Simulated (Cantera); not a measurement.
Equilibrium for carbon deposition, reforming and gasification: CH₃OH + NH₃ + H₂

Input: 1 mol CH₃OH, 0.32 mol NH₃, 11 mol H₂, at 2627 °C and 7.50 Torr.

Equilibrium computed with Cantera from the NASA thermochemical tables; the gas is ideal and each condensed phase is pure. Candidate condensed phases: C, C₆H₆, C₇H₈, C₈H₁₈, H₂O; 136 gas species. Kinetics and transport are ignored.

The x(H) is 0.638 and the x(H₂) is 0.308. The x(CO) comes out as 0.0465. The x(N₂) is 0.00744 and the x(N) is 6.16e-6. The x(HCN) is 4.29e-6. The x(H₂O) is 2.79e-6 and the x(O) is 2.28e-6. The x(OH) is 1.77e-6. The gas amount is 21.50 mol and the log10 activity of C(graphite) (absent) comes out as -3.27.
